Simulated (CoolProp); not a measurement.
R1123 at 280.6 K and 2.78 MPa is throttled through a valve to 1.24 MPa with no heat exchange. Each further row changes one setting.

Computed with CoolProp (reference Helmholtz-energy equation of state, Akasaka 2020).

```tsv
case	temperature change (K)	final phase	final density (kg/m³)
as stated	(withheld)	two-phase, vapour fraction 0.024	(withheld)
outlet pressure 0.372 MPa	(withheld)	(withheld)	58.5
outlet pressure 1.61 MPa	-0.2	liquid	1090
```

Problem. Fill in the missing entries.

Solution. 
- as stated, temperature change (K): -2.8
- as stated, final density (kg/m³): 762
- outlet pressure 0.372 MPa, temperature change (K): -39.4
- outlet pressure 0.372 MPa, final phase: two-phase, vapour fraction 0.276
